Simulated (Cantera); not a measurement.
What does this Cantera script print?

```python
import numpy as np
import cantera as ct

gas_names = """
    TiO CO CO2
""".split()
cond_names = """
    TiO2(ru) TiO2(L) Ti3O5(a) Ti3O5(b) Ti3O5(L) TiO(a) TiO(b) TiO(L) C(gr) Ti2O3(a) Ti2O3(b) Ti2O3(L)
""".split()


# ... load() reads the species with a 1 bar reference pressure and builds the phases ...
species = {s.name: s for s in load("nasa_gas.yaml", gas_names) + load("nasa_condensed.yaml", cond_names)}
# Each term lists the table entries of one substance; the one whose range holds T is used.
reactions = {
    'TiO(g) + 2 TiO2 = Ti3O5':
        [(-1, ['TiO']), (-2, ['TiO2(ru)', 'TiO2(L)']), (1, ['Ti3O5(a)', 'Ti3O5(b)', 'Ti3O5(L)'])],
    'Ti3O5 + 2 CO(g) = 2 CO2(g) + 3 TiO':
        [(-1, ['Ti3O5(a)', 'Ti3O5(b)', 'Ti3O5(L)']), (-2, ['CO']), (2, ['CO2']), (3, ['TiO(a)', 'TiO(b)', 'TiO(L)'])],
    '3 TiO + 2 CO(g) = Ti3O5 + 2 C':
        [(-3, ['TiO(a)', 'TiO(b)', 'TiO(L)']), (-2, ['CO']), (1, ['Ti3O5(a)', 'Ti3O5(b)', 'Ti3O5(L)']), (2, ['C(gr)'])],
    '2 Ti2O3 = Ti3O5 + TiO':
        [(-2, ['Ti2O3(a)', 'Ti2O3(b)', 'Ti2O3(L)']), (1, ['Ti3O5(a)', 'Ti3O5(b)', 'Ti3O5(L)']), (1, ['TiO(a)', 'TiO(b)', 'TiO(L)'])],
}


def pick(names, T):
    return next(species[n] for n in names if species[n].thermo.min_temp <= T <= species[n].thermo.max_temp)


results = []
for label, terms in reactions.items():
    print(label)
    print("     T/K   dH/kJ  dS/(J/K)   dG/kJ   log10 K")
    for T in [873, 973, 1073, 1173, 1273, 1373, 1473, 1573]:
        used = [(nu, pick(names, T)) for nu, names in terms]
        dH = sum(nu * s.thermo.h(T) for nu, s in used) / 1e6
        dS = sum(nu * s.thermo.s(T) for nu, s in used) / 1e3
        dG = dH - T * dS / 1e3
        logK = -dG * 1e6 / (ct.gas_constant * T * np.log(10))
        results.append((label, T, dH, dS, dG, logK, [s.name for _, s in used]))
        print(f"{T:8g} {dH:8.1f} {dS:8.1f} {dG:8.1f} {logK:8.2f}")
```

Output:

```
TiO(g) + 2 TiO2 = Ti3O5
     T/K   dH/kJ  dS/(J/K)   dG/kJ   log10 K
     873   -601.6   -157.5   -464.1    27.77
     973   -599.6   -155.4   -448.4    24.07
    1073   -597.4   -153.2   -433.0    21.08
    1173   -594.8   -150.9   -417.8    18.60
    1273   -591.8   -148.4   -402.8    16.53
    1373   -588.4   -145.8   -388.1    14.77
    1473   -584.5   -143.2   -373.7    13.25
    1573   -580.3   -140.4   -359.5    11.94
Ti3O5 + 2 CO(g) = 2 CO2(g) + 3 TiO
     T/K   dH/kJ  dS/(J/K)   dG/kJ   log10 K
     873    248.1    -32.9    276.9   -16.57
     973    249.0    -32.0    280.1   -15.04
    1073    250.1    -30.9    283.3   -13.79
    1173    251.3    -29.9    286.3   -12.75
    1273    265.2    -18.8    289.2   -11.86
    1373    266.7    -17.7    291.0   -11.07
    1473    268.3    -16.6    292.7   -10.38
    1573    269.9    -15.5    294.3    -9.77
3 TiO + 2 CO(g) = Ti3O5 + 2 C
     T/K   dH/kJ  dS/(J/K)   dG/kJ   log10 K
     873   -591.7   -320.2   -312.1    18.68
     973   -590.8   -319.2   -280.2    15.04
    1073   -589.9   -318.4   -248.3    12.09
    1173   -589.1   -317.6   -216.5     9.64
    1273   -600.8   -326.9   -184.7     7.58
    1373   -600.1   -326.3   -152.0     5.78
    1473   -599.4   -325.8   -119.4     4.23
    1573   -598.7   -325.4    -86.9     2.88
2 Ti2O3 = Ti3O5 + TiO
     T/K   dH/kJ  dS/(J/K)   dG/kJ   log10 K
     873     36.4     10.8     27.0    -1.62
     973     33.7      7.8     26.1    -1.40
    1073     31.3      5.5     25.5    -1.24
    1173     29.5      3.8     25.0    -1.11
    1273     32.3      6.0     24.6    -1.01
    1373     31.5      5.4     24.1    -0.92
    1473     31.2      5.2     23.6    -0.84
    1573     31.4      5.3     23.0    -0.76
```

Standard-state values (1 bar) from the NASA 1993 polynomials, evaluated with Cantera. TiO: taken at fixed stoichiometry. Condensed species are held in their standard states even where they would react or evaporate.
